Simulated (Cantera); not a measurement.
# Equilibrium for silicon carbide growth: CH3SiCl3 + C2H4 + H2

Feed: 1 mol CH3SiCl3, 0.22 mol C2H4, a varied amount of H2, at 0.550 bar.

These are equilibrium values from Cantera (NASA tables, ideal gas, pure condensed phases), not measurements of a reactor. Candidate condensed phases: C, C6H6, C7H8, C8H18, Si, SiC; 109 gas species. The feed counts by its element totals alone. The tables' values for SiCl3 are old estimates. Rates play no part.

Question: Map the stable condensed phases over T = 1823, 1873, 1923, 1973, 2023, 2073, 2123, 2173, 2223, 2273, 2323 K and n(H2) in mol = 8.4, 13, 22, 35, 56, 89, 140, 230, 370, 590.

Answer: 
```
T in K \ n(H2) in mol
         8.4  13  22  35  56  89 140 230 370 590
   2323    A   A   A   A   B   B   B   B   B   B
   2273    A   A   A   A   A   B   B   B   B   B
   2223    A   A   A   A   A   B   B   B   B   B
   2173    A   A   A   A   A   A   B   B   B   B
   2123    A   A   A   A   A   A   B   B   B   B
   2073    A   A   A   A   A   A   A   B   B   B
   2023    A   A   A   A   A   A   A   B   B   B
   1973    A   A   A   A   A   A   A   A   B   B
   1923    A   A   A   A   A   A   A   A   B   B
   1873    A   A   A   A   A   A   A   A   A   B
   1823    A   A   A   A   A   A   A   A   A   B
```
A: C + SiC; B: SiC.
